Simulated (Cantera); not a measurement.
A Cantera script and what it prints.

```python
import numpy as np
import cantera as ct

gas_names = """
    C CH CH2 CH3 CH4 CN C2 C2H C2H2,acetylene C2H2,vinylidene C2H3,vinyl CH3CN C2H4 C2H5 C2H6 CCN CNC
    C2N2 C3 C3H3,propargyl C3H4,allene C3H4,propyne C3H4,cyclo- C3H5,allyl C3H6,propylene C3H6,cyclo-
    C3H7,n-propyl C3H7,i-propyl C3H8 C4 C4H2 C4H4,1,3-cyclo- C4H6,butadiene C4H6,2-butyne C4H6,cyclo-
    C4H8,1-butene C4H8,cis2-buten C4H8,tr2-butene C4H8,isobutene C4H8,cyclo- C4H9,n-butyl C4H9,i-butyl
    C4H9,s-butyl C4H9,t-butyl C4H10,isobutane C4H10,n-butane C4N2 C5 C5H6,1,3cyclo- C5H8,cyclo-
    C5H10,1-pentene C5H10,cyclo- C5H11,pentyl C5H11,t-pentyl C5H12,n-pentane C5H12,i-pentane
    CH3C(CH3)2CH3 C6H2 C6H5,phenyl C6H6 C6H10,cyclo- C6H12,1-hexene C6H12,cyclo- C6H13,n-hexyl
    C7H7,benzyl C7H8 C7H14,1-heptene C7H15,n-heptyl C7H16,n-heptane C8H8,styrene C8H10,ethylbenz
    C8H16,1-octene C8H17,n-octyl C8H18,isooctane C8H18,n-octane C9H19,n-nonyl C10H8,naphthale
    C10H21,n-decyl C12H9,o-bipheny C12H10,bipheny H HCN HCCN HNC H2 N NH NH2 NH3 N2 N2H2 N2H4 Ti
""".split()
cond_names = """
    C(gr) C6H6(L) C7H8(L) C8H18(L),n-octa Ti(a) Ti(b) Ti(L) TiC(s) TiC(L) TiN(s) TiN(L)
""".split()


def load(file, names, dense=False):
    # The tables refer to 1 bar. Condensed volumes are neglected.
    table = {s.name: s for s in ct.Species.list_from_file(file)}
    out = []
    for n in names:
        d = dict(table[n].input_data)
        d["thermo"] = dict(d["thermo"], **{"reference-pressure": 1e5})
        if dense:
            d["equation-of-state"] = {"model": "constant-volume", "density": "1e6 g/cm^3"}
        out.append(ct.Species.from_dict(d))
    return out


gas = ct.Solution(thermo="ideal-gas", species=load("nasa_gas.yaml", gas_names))
cond = {s.name: ct.Solution(thermo="fixed-stoichiometry", species=[s], name=s.name)
        for s in load("nasa_condensed.yaml", cond_names, dense=True)}
atoms = {
    'Ti': {'Ti': 1},
    'C3H8': {'C': 3, 'H': 8},
    'NH3': {'N': 1, 'H': 3},
}
top_T = {'C(gr)': 4500}  # K; cautious upper limits of use, not melting points


def equilibrate(T, P, feed):
    n = {}
    for name, mol in feed.items():
        for a, k in atoms[name].items():
            n[a] = n.get(a, 0.0) + k * mol
    gas.TPX = T, P, n
    mass = sum(n.values()) * gas.mean_molecular_weight
    gas.equilibrate("TP")
    valid = [c for c in cond.values() if c.min_temp <= T <= top_T.get(c.name, c.max_temp)]
    mix = ct.Mixture([(gas, mass / gas.mean_molecular_weight)] + [(c, 0.0) for c in valid])
    mix.T, mix.P = T, P
    mix.equilibrate("TP", solver="vcs", rtol=1e-11, max_steps=5000)
    return mix


results = []
feed = {'Ti': 1, 'C3H8': 0.24, 'NH3': 0.8}  # mol
P = 46000  # Pa
for T in [1448, 1498, 1548, 1598, 1648, 1698, 1748, 1798, 1848, 1898, 1948, 1998, 2048, 2098]:
    mix = equilibrate(T, P, feed)
    results.append((T, P, feed, dict(zip(mix.species_names, mix.species_moles))))

top = {s: max(r[3][s] / sum(r[3][g] for g in gas_names) for r in results) for s in gas_names}
cols = sorted((s for s in top if top[s] > 0.0001), key=lambda s: -top[s])[:9]
seen = [c for c in cond_names if any(r[3].get(c, 0) > 1e-12 for r in results)]
print("log10 of partial pressures in bar; condensed amounts in mol")
print(f"{'T/K':>10s}" + "".join(f"{s[:9]:>10s}" for s in cols + seen))
for T, P, feed, n in results:
    ng = sum(n[g] for g in gas_names)
    print(f"{T:10.4g}" + "".join(f"{np.log10(max(n[s] / ng * P / 1e5, 1e-99)):10.3f}" for s in cols)
          + "".join(f"{n.get(c, 0):10.4g}" for c in seen))
```

It prints:

```
log10 of partial pressures in bar; condensed amounts in mol
       T/K        H2        N2         H       CH4       HCN     C(gr)    TiC(s)    TiN(s)
      1448    -0.341    -2.465    -5.206    -3.159    -4.544    0.4841    0.2325    0.7675
      1498    -0.345    -2.109    -4.937    -3.276    -4.209    0.4426    0.2746    0.7254
      1548    -0.354    -1.776    -4.688    -3.396    -3.899    0.3538    0.3636    0.6364
      1598    -0.371    -1.466    -4.460    -3.526    -3.613    0.1687    0.5484    0.4516
      1648    -0.387    -1.310    -4.244    -3.714    -3.480         0     0.717     0.283
      1698    -0.387    -1.309    -4.033    -3.935    -3.493         0    0.7175    0.2825
      1748    -0.387    -1.309    -3.835    -4.142    -3.506         0    0.7178    0.2822
      1798    -0.387    -1.309    -3.647    -4.338    -3.517         0     0.718     0.282
      1848    -0.387    -1.309    -3.469    -4.523    -3.528         0    0.7181    0.2819
      1898    -0.387    -1.309    -3.301    -4.697    -3.538         0    0.7182    0.2818
      1948    -0.387    -1.309    -3.141    -4.862    -3.548         0    0.7183    0.2817
      1998    -0.388    -1.309    -2.989    -5.019    -3.557         0    0.7183    0.2817
      2048    -0.388    -1.309    -2.844    -5.167    -3.565         0    0.7184    0.2816
      2098    -0.389    -1.309    -2.706    -5.309    -3.573         0    0.7184    0.2816
```

Method: chemical equilibrium by Gibbs-energy minimisation in Cantera with the NASA 1993 tables (ideal gas, pure condensed phases). Mutual solubility and eutectic melting of coexisting phases are not modelled. TiN, TiC: taken at fixed stoichiometry. Condensed phases not in the tables: solid solutions among these carbides, nitrides and lower oxides.
